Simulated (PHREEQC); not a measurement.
PHREEQC input (ion-association model, wateq4f.dat):

```
SOLUTION 1
  temp 40
  units mol/kgw
  pH 7 charge
  Cl 0.184
  Ca 0.092
  S(6) 0.069
  Na 0.138
END
```

Output (species under 1e-12 mol/kgw left out):

```
Initial solution 1.

-----------------------------Solution composition------------------------------

	Elements           Molality       Moles

	Ca                9.200e-02   9.200e-02
	Cl                1.840e-01   1.840e-01
	Na                1.380e-01   1.380e-01
	S(6)              6.900e-02   6.900e-02

----------------------------Description of solution----------------------------

                                       pH  =   6.914      Charge balance
                                       pe  =   4.000
                        Activity of water  =   0.992
                 Ionic strength (mol/kgw)  =   3.581e-01
                       Mass of water (kg)  =   1.000e+00
                 Total alkalinity (eq/kg)  =   5.425e-16
                       Temperature (°C)  =  40.00
                  Electrical balance (eq)  =  -1.805e-11
 Percent error, 100*(Cat-|An|)/(Cat+|An|)  =  -0.00
                               Iterations  =   7
                                  Total H  = 1.110124e+02
                                  Total O  = 5.578222e+01

----------------------------Distribution of species----------------------------

                                               Log       Log       Log    mole V
   Species          Molality    Activity  Molality  Activity     Gamma  cm³/mol

   OH-             3.572e-07   2.332e-07    -6.447    -6.632    -0.185     (0)
   H+              1.580e-07   1.219e-07    -6.801    -6.914    -0.113      0.00
   H2O             5.551e+01   9.924e-01     1.744    -0.003     0.000     18.16
Ca            9.200e-02
   Ca+2            6.365e-02   1.708e-02    -1.196    -1.767    -0.571     (0)
   CaSO4           2.835e-02   3.078e-02    -1.547    -1.512     0.036     (0)
   CaHSO4+         3.751e-08   2.718e-08    -7.426    -7.566    -0.140     (0)
   CaOH+           3.211e-08   2.309e-08    -7.493    -7.637    -0.143     (0)
Cl            1.840e-01
   Cl-             1.840e-01   1.216e-01    -0.735    -0.915    -0.180     (0)
Na            1.380e-01
   Na+             1.322e-01   9.401e-02    -0.879    -1.027    -0.148     (0)
   NaSO4-          5.779e-03   4.077e-03    -2.238    -2.390    -0.152     (0)
S(6)          6.900e-02
   SO4-2           3.487e-02   7.904e-03    -1.458    -2.102    -0.645     (0)
   CaSO4           2.835e-02   3.078e-02    -1.547    -1.512     0.036     (0)
   NaSO4-          5.779e-03   4.077e-03    -2.238    -2.390    -0.152     (0)
   HSO4-           1.939e-07   1.323e-07    -6.712    -6.878    -0.166     (0)
   CaHSO4+         3.751e-08   2.718e-08    -7.426    -7.566    -0.140     (0)

------------------------------Saturation indices-------------------------------

  Phase               SI** log IAP   log K(313 K,   1 atm)

  Gypsum            0.72     -3.88   -4.60  CaSO4:2H2O
  H2(g)           -21.83    -25.04   -3.21  H2
  H2O(g)           -1.14     -0.00    1.14  H2O
  Halite           -3.56     -1.94    1.61  NaCl
  Mirabilite       -3.74     -4.19   -0.45  Na2SO4:10H2O
  O2(g)           -34.71    -37.70   -2.98  O2
  Portlandite      -9.66     12.05   21.71  Ca(OH)2
  Thenardite       -3.96     -4.16   -0.20  Na2SO4

**For a gas, SI = log10(fugacity). Fugacity = pressure * phi / 1 atm.
  For ideal gases, phi = 1.
```

Precipitation was switched off in this run. Saturation is exceeded, for instance for Gypsum; the values hold only as long as no solid forms. Constants without temperature data keep their 25 °C values here. Rows of some solids may be left out of the saturation table. The pe isn't typed and stays at its default of 4, so the indices of metals, sulfur and redox gases mean little. Solids whose constants lack an enthalpy keep their 25 °C log K in the table.
